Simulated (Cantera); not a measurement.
Cantera run:

```python
import numpy as np
import cantera as ct

gas_names = """
    Fe FeO N NO NO2 NO3 N2 N2O O O2 O3 S SN SO SO2 SO3 S2 S2O S8
""".split()
cond_names = """
    Fe(a) Fe(c) Fe(d) Fe(L) FeO(s) FeO(L) FeS(a) FeS(b) FeS(c) FeS(L) FeSO4(s) FeS2(s) Fe2O3(s)
    Fe2S3O12(s) Fe3O4(s) S(cr1) S(cr2) S(L)
""".split()


# ... load() reads the species with a 1 bar reference pressure and builds the phases ...
atoms = {
    'FeS2': {'Fe': 1, 'S': 2},
    'O2': {'O': 2},
    'N2': {'N': 2},
}
top_T = {'FeSO4(s)': 950, 'FeS2(s)': 1010, 'Fe2O3(s)': 1830, 'Fe2S3O12(s)': 1100, 'Fe3O4(s)': 1870}  # K; cautious upper limits of use, not melting points


# ... equilibrate(T, P, feed) seeds the gas with the atoms and calls Mixture.equilibrate('TP', solver="vcs", rtol=1e-11, max_steps=5000) ...
results = []
feed = {'FeS2': 1, 'O2': 2.3, 'N2': 0.96}  # mol
for P in [1000, 2600, 6700, 17000, 45000, 120000, 300000, 770000, 2000000]:
    for T in [875, 975, 1075, 1175, 1275, 1375, 1475, 1575, 1675, 1775, 1875]:
        mix = equilibrate(T, P, feed)
        results.append((T, P, feed, dict(zip(mix.species_names, mix.species_moles))))

for T, P, feed, n in results:
    print(f"{T:7g} {P:10.4g}  " + (" + ".join(c for c in cond_names if n.get(c, 0) > 1e-12) or "gas only"))
```

Output:

```
    875       1000  FeS(c) + Fe3O4(s)
    975       1000  FeS(c) + Fe3O4(s)
   1075       1000  FeS(c) + Fe3O4(s)
   1175       1000  Fe3O4(s)
   1275       1000  FeO(s) + Fe3O4(s)
   1375       1000  FeO(s)
   1475       1000  FeO(s)
   1575       1000  FeO(s)
   1675       1000  FeO(L)
   1775       1000  FeO(L)
   1875       1000  FeO(L)
    875       2600  FeS(c) + Fe3O4(s)
    975       2600  FeS(c) + Fe3O4(s)
   1075       2600  FeS(c) + Fe3O4(s)
   1175       2600  Fe3O4(s)
   1275       2600  Fe3O4(s)
   1375       2600  FeO(s)
   1475       2600  FeO(s)
   1575       2600  FeO(s)
   1675       2600  FeO(L)
   1775       2600  FeO(L)
   1875       2600  FeO(L)
    875       6700  FeS(c) + Fe3O4(s)
    975       6700  FeS(c) + Fe3O4(s)
   1075       6700  FeS(c) + Fe3O4(s)
   1175       6700  FeS(c) + Fe3O4(s)
   1275       6700  Fe3O4(s)
   1375       6700  FeO(s)
   1475       6700  FeO(s)
   1575       6700  FeO(s)
   1675       6700  FeO(L)
   1775       6700  FeO(L)
   1875       6700  FeO(L)
    875    1.7e+04  FeS(c) + Fe3O4(s)
    975    1.7e+04  FeS(c) + Fe3O4(s)
   1075    1.7e+04  FeS(c) + Fe3O4(s)
   1175    1.7e+04  FeS(c) + Fe3O4(s)
   1275    1.7e+04  Fe3O4(s)
   1375    1.7e+04  FeO(s) + Fe3O4(s)
   1475    1.7e+04  FeO(s)
   1575    1.7e+04  FeO(s)
   1675    1.7e+04  FeO(L)
   1775    1.7e+04  FeO(L)
   1875    1.7e+04  FeO(L)
    875    4.5e+04  FeS2(s) + Fe3O4(s)
    975    4.5e+04  FeS(c) + Fe3O4(s)
   1075    4.5e+04  FeS(c) + Fe3O4(s)
   1175    4.5e+04  FeS(c) + Fe3O4(s)
   1275    4.5e+04  FeS(c) + Fe3O4(s)
   1375    4.5e+04  Fe3O4(s)
   1475    4.5e+04  FeO(s)
   1575    4.5e+04  FeO(s)
   1675    4.5e+04  FeO(L)
   1775    4.5e+04  FeO(L)
   1875    4.5e+04  FeO(L)
    875    1.2e+05  FeS2(s) + Fe3O4(s)
    975    1.2e+05  FeS(c) + Fe3O4(s)
   1075    1.2e+05  FeS(c) + Fe3O4(s)
   1175    1.2e+05  FeS(c) + Fe3O4(s)
   1275    1.2e+05  FeS(c) + Fe3O4(s)
   1375    1.2e+05  FeS(c) + Fe3O4(s)
   1475    1.2e+05  FeO(s)
   1575    1.2e+05  FeO(s)
   1675    1.2e+05  FeO(L)
   1775    1.2e+05  FeO(L)
   1875    1.2e+05  FeO(L)
    875      3e+05  FeS2(s) + Fe3O4(s)
    975      3e+05  FeS(c) + Fe3O4(s)
   1075      3e+05  FeS(c) + Fe3O4(s)
   1175      3e+05  FeS(c) + Fe3O4(s)
   1275      3e+05  FeS(c) + Fe3O4(s)
   1375      3e+05  FeS(c) + Fe3O4(s)
   1475      3e+05  FeS(L) + Fe3O4(s)
   1575      3e+05  FeO(s)
   1675      3e+05  FeO(L)
   1775      3e+05  FeO(L)
   1875      3e+05  FeO(L)
    875    7.7e+05  FeS2(s) + Fe3O4(s)
    975    7.7e+05  FeS(c) + Fe3O4(s)
   1075    7.7e+05  FeS(c) + Fe3O4(s)
   1175    7.7e+05  FeS(c) + Fe3O4(s)
   1275    7.7e+05  FeS(c) + Fe3O4(s)
   1375    7.7e+05  FeS(c) + Fe3O4(s)
   1475    7.7e+05  FeS(L) + Fe3O4(s)
   1575    7.7e+05  FeO(s)
   1675    7.7e+05  FeO(L)
   1775    7.7e+05  FeO(L)
   1875    7.7e+05  FeO(L)
    875      2e+06  FeS2(s) + Fe3O4(s)
    975      2e+06  FeS(c) + Fe3O4(s)
   1075      2e+06  FeS(c) + Fe3O4(s)
   1175      2e+06  FeS(c) + Fe3O4(s)
   1275      2e+06  FeS(c) + Fe3O4(s)
   1375      2e+06  FeS(c) + Fe3O4(s)
   1475      2e+06  FeS(L) + Fe3O4(s)
   1575      2e+06  FeS(L) + Fe3O4(s)
   1675      2e+06  FeO(L)
   1775      2e+06  FeO(L)
   1875      2e+06  FeO(L)
```

Equilibrium computed with Cantera from the NASA thermochemical tables; the gas is ideal and each condensed phase is pure. Mutual solubility and eutectic melting of coexisting phases are not modelled. The tables' stoichiometric FeO is somewhat more stable than real wüstite, so its field is too wide. FeO, FeS: taken at fixed stoichiometry.
